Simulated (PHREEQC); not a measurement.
Part of a PHREEQC output (ion-association model, wateq4f.dat) (species under 1e-09 mol/kgw left out):

```
Initial solution 1.

-----------------------------Solution composition------------------------------

	Elements           Molality       Moles

	Cu(2)             3.300e-02   3.300e-02
	F                 7.900e-02   7.900e-02
	Na                8.240e-02   8.240e-02
	S(6)              3.470e-02   3.470e-02

----------------------------Description of solution----------------------------

                                       pH  =   4.982      Charge balance
                                       pe  =   4.000
                        Activity of water  =   0.996
                 Ionic strength (mol/kgw)  =   1.561e-01
                       Mass of water (kg)  =   1.000e+00
                 Total alkalinity (eq/kg)  =   2.371e-12
                       Temperature (°C)  =  65.00
                  Electrical balance (eq)  =  -5.047e-11
 Percent error, 100*(Cat-|An|)/(Cat+|An|)  =  -0.00
                               Iterations  =   7
                                  Total H  = 1.110166e+02
                                  Total O  = 5.564709e+01

----------------------------Distribution of species----------------------------

                                               Log       Log       Log    mole V
   Species          Molality    Activity  Molality  Activity     Gamma  cm³/mol

   H+              1.311e-05   1.043e-05    -4.882    -4.982    -0.099      0.00
   OH-             1.621e-08   1.150e-08    -7.790    -7.939    -0.149     (0)
   H2O             5.551e+01   9.965e-01     1.744    -0.002     0.000     18.37
Cu(2)         3.300e-02
   Cu+2            1.482e-02   4.840e-03    -1.829    -2.315    -0.486     (0)
   CuSO4           8.279e-03   8.582e-03    -2.082    -2.066     0.016     (0)
   CuF+            7.830e-03   5.799e-03    -2.106    -2.237    -0.130     (0)
   Cu2(OH)2+2      1.033e-03   3.106e-04    -2.986    -3.508    -0.522     (0)
   CuOH+           6.423e-06   4.626e-06    -5.192    -5.335    -0.143     (0)
   Cu(OH)2         8.911e-07   9.237e-07    -6.050    -6.034     0.016     (0)
F             7.900e-02
   F-              6.714e-02   4.764e-02    -1.173    -1.322    -0.149     (0)
   CuF+            7.830e-03   5.799e-03    -2.106    -2.237    -0.130     (0)
   HF              1.556e-03   1.613e-03    -2.808    -2.792     0.016     (0)
   NaF             1.519e-03   1.574e-03    -2.819    -2.803     0.016     (0)
   HF2-            4.760e-04   3.378e-04    -3.322    -3.471    -0.149     (0)
   H2F2            1.395e-06   1.446e-06    -5.855    -5.840     0.016     (0)
Na            8.240e-02
   Na+             7.760e-02   5.742e-02    -1.110    -1.241    -0.131     (0)
   NaSO4-          3.283e-03   2.450e-03    -2.484    -2.611    -0.127     (0)
   NaF             1.519e-03   1.574e-03    -2.819    -2.803     0.016     (0)
S(6)          3.470e-02
   SO4-2           2.311e-02   6.807e-03    -1.636    -2.167    -0.531     (0)
   CuSO4           8.279e-03   8.582e-03    -2.082    -2.066     0.016     (0)
   NaSO4-          3.283e-03   2.450e-03    -2.484    -2.611    -0.127     (0)
   HSO4-           2.547e-05   1.859e-05    -4.594    -4.731    -0.137     (0)

------------------------------Saturation indices-------------------------------

  Phase               SI** log IAP   log K(338 K,   1 atm)

  Antlerite         2.52     10.81    8.29  Cu3(OH)4SO4
  Brochantite       3.11     18.45   15.34  Cu4(OH)6SO4
  Chalcanthite     -1.97     -4.49   -2.52  CuSO4:5H2O
  Cu(OH)2           0.33      7.65    7.32  Cu(OH)2
  CuF2             -3.18     -4.96   -1.77  CuF2
  CuF2:2H2O        -0.10     -4.96   -4.87  CuF2:2H2O
  CuOCuSO4         -5.28      3.16    8.45  CuO:CuSO4
  CuSO4            -5.92     -4.48    1.44  CuSO4
  H2(g)           -17.96    -21.27   -3.30  H2
  H2O(g)           -0.60     -0.00    0.60  H2O
  Langite           5.10     18.45   13.36  Cu4(OH)6SO4:H2O
  Mirabilite       -5.20     -4.66    0.53  Na2SO4:10H2O
  O2(g)           -35.39    -38.47   -3.08  O2
  Tenorite          1.35      7.65    6.30  CuO
  Thenardite       -4.42     -4.65   -0.23  Na2SO4

**For a gas, SI = log10(fugacity). Fugacity = pressure * phi / 1 atm.
  For ideal gases, phi = 1.
```

### Question
What share of the Cu does its main species hold, and what mean charge does dissolved Cu carry?

### Answer
Cu+2 holds 45 % of the Cu; over all its species the charge per Cu is 1.20.

This is a speciation only: nothing precipitates in the calculation. The solution is supersaturated, for example in Cu(OH)2, Tenorite (slow to form), so a real one may precipitate; this is no full list. Species that the database lacks are ignored. Away from 25 °C the constants follow the database's enthalpies or fits; those with neither stay at their 25 °C values. Rows of some solids may be left out of the saturation table. The pe isn't typed and stays at its default of 4, so the indices of metals, sulfur and redox gases mean little. Solids whose constants lack an enthalpy keep their 25 °C log K in the table.
